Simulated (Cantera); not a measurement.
Cantera run, input and output.

```python
import numpy as np
import cantera as ct

gas = ct.Solution("gri30.yaml")
gas.TPX = 1500, 67000, {'C2H4': 1, 'O2': 1.5, 'N2': 5.64}
reactor = ct.IdealGasReactor(gas, energy="on", clone=False)
net = ct.ReactorNet([reactor])
net.rtol, net.atol = 1e-08, 1e-16
show = ['C2H4', 'O2', 'HCN', 'HO2', 'CH2O', 'C2H2']
times = np.geomspace(2e-06, 9, 11)

steps = ct.SolutionArray(gas, extra=["t"])
rows = []
print(f"{'t/s':>10s}{'T/K':>9s}{'P/Pa':>11s}" + "".join(f"{s:>11s}" for s in show))
for t in times:
    while net.time < t:
        t_next = net.step()
        steps.append(gas.state, t=t_next)
    rows.append([np.interp(t, steps.t, y) for y in (steps.T, steps.P, *steps(*show).X.T)])
    print(f"{t:10.3e}{rows[-1][0]:9.1f}{rows[-1][1]:11.4g}" + "".join(f"{x:11.3e}" for x in rows[-1][2:]))
rate = np.gradient(steps.T, steps.t)
print("integrator steps:", len(steps.t))
if steps.T.max() > steps.T[0] + 200:
    print(f"time of steepest temperature rise: {steps.t[rate.argmax()]:.4e} s")
gas.TPX = 1500, 67000, {'C2H4': 1, 'O2': 1.5, 'N2': 5.64}
gas.equilibrate("UV")
print(f"equilibrium (UV): T = {gas.T:.1f} K  " + "  ".join(f"{s} {gas[s].X[0]:.3e}" for s in show))
```

Result:

```
       t/s      T/K       P/Pa       C2H4         O2        HCN        HO2       CH2O       C2H2
 2.000e-06   1500.0    6.7e+04  1.228e-01  1.843e-01  1.007e-18  4.824e-09  2.131e-09  2.011e-06
 9.254e-06   1500.0    6.7e+04  1.228e-01  1.843e-01  7.531e-17  3.527e-07  1.395e-07  9.365e-06
 4.282e-05   3096.7  1.637e+05  1.785e-05  3.450e-03  3.471e-04  2.477e-06  9.007e-05  6.128e-03
 1.981e-04   2986.3   1.62e+05  3.909e-18  4.428e-04  2.170e-07  3.871e-07  1.380e-08  1.226e-13
 9.169e-04   2971.3  1.614e+05  3.037e-18  4.597e-04  2.275e-07  3.876e-07  1.302e-08  9.819e-14
 4.243e-03   2971.2  1.614e+05  3.039e-18  4.593e-04  2.291e-07  3.873e-07  1.302e-08  9.824e-14
 1.963e-02   2971.2  1.614e+05  3.039e-18  4.593e-04  2.291e-07  3.873e-07  1.302e-08  9.824e-14
 9.084e-02   2971.2  1.614e+05  3.039e-18  4.593e-04  2.291e-07  3.873e-07  1.302e-08  9.824e-14
 4.203e-01   2971.2  1.614e+05  3.039e-18  4.593e-04  2.291e-07  3.873e-07  1.302e-08  9.824e-14
 1.945e+00   2971.2  1.614e+05  3.039e-18  4.593e-04  2.291e-07  3.873e-07  1.302e-08  9.824e-14
 9.000e+00   2971.2  1.614e+05  3.039e-18  4.593e-04  2.291e-07  3.873e-07  1.302e-08  9.824e-14
integrator steps: 1554
time of steepest temperature rise: 4.0547e-05 s
equilibrium (UV): T = 2971.2 K  C2H4 3.201e-18  O2 4.593e-04  HCN 2.291e-07  HO2 3.873e-07  CH2O 1.302e-08  C2H2 1.033e-13
```

Cantera simulation using GRI-Mech 3.0 (53 species, 325 reactions); the numbers are that mechanism's predictions, not measurements. GRI-Mech 3.0 was tuned for natural gas; its chemistry of ethylene as a main component is partial and can be far from experiment. Above 3000 K some thermodynamic fits are extrapolated.
